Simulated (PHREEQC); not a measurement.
0.033 g of hydrous ferric oxide (600 m²/g; 0.2 weak and 0.005 strong sites per Fe, Dzombak-Morel constants, diffuse double layer) in 1 kg of water with 0.005 mol/kgw of an inert sodium salt and 2.1e-06 mol MnCl2 and 4.2e-07 mol CdCl2, at 25 °C; the pH is set by adding NaOH or the inert anion's acid. No oxygen is let in. CO2 from the air is kept out. Precipitation was switched off in this run.

Base run: PHREEQC, ion-association model, wateq4f.dat. Each further column changes one thing. The table gives Cd sorbed (%).

```
pH    base  no electrostatic term (-no_edl)  background salt from 0.005 to 0.0005 mol/kgw  oxide from 0.033 to 0.17 g/kgw  1.6e-05 mol/kgw H3BO3 added
---  -----  -------------------------------  --------------------------------------------  ------------------------------  ---------------------------
3      0.0                              0.0                                           0.0                             0.0                          0.0
4      0.0                              0.0                                           0.0                             0.0                          0.0
5      0.1                              0.2                                           0.0                             0.3                          0.1
5.5    0.5                              2.0                                           0.4                             2.3                          0.5
6.5   22.2                             56.4                                          22.7                            60.2                         22.2
7.5   87.9                             93.4                                          88.8                            99.0                         87.9
8.5   99.4                             98.8                                          99.5                           100.0                         99.4
9     99.9                             99.3                                          99.9                           100.0                         99.9
10   100.0                             99.3                                         100.0                           100.0                        100.0
11   100.0                             88.6                                         100.0                           100.0                        100.0
```

The oxide is taken as insoluble; below pH 4 it would dissolve.
